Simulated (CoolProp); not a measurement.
The fluid at 293.15 K and 0.157 MPa expands adiabatically to 0.0168 MPa with isentropic efficiency 0.85. The same conditions are run with several fluids, on thermodynamics alone (safety and materials aside).

Values from CoolProp's reference Helmholtz-energy equation of state of each fluid (1-butene: Lemmon 2005; dimethyl ether: Wu 2011; CHF3 (R23): Penoncello 2003; fluoroethane (R161): Wu 2012; R1234yf: Lemmon 2022).

| fluid | work (kJ/kg) | final temperature (K) | final density (kg/m³) |
|---|---|---|---|
| 1-butene | 71.3 | 237.8 | 0.482 |
| dimethyl ether | ? | 225.8 | ? |
| CHF3 (R23) | ? | 209.8 | ? |
| fluoroethane (R161) | ? | 218.4 | ? |
| R1234yf | ? | 247.2 | 0.939 |

Question: Some entries are withheld; supply them.

Answer: 
- dimethyl ether, work (kJ/kg): 84.8
- dimethyl ether, final density (kg/m³): 0.416
- CHF3 (R23), work (kJ/kg): 54.1
- CHF3 (R23), final density (kg/m³): 0.677
- fluoroethane (R161), work (kJ/kg): 80.1
- fluoroethane (R161), final density (kg/m³): 0.448
- R1234yf, work (kJ/kg): 36.1
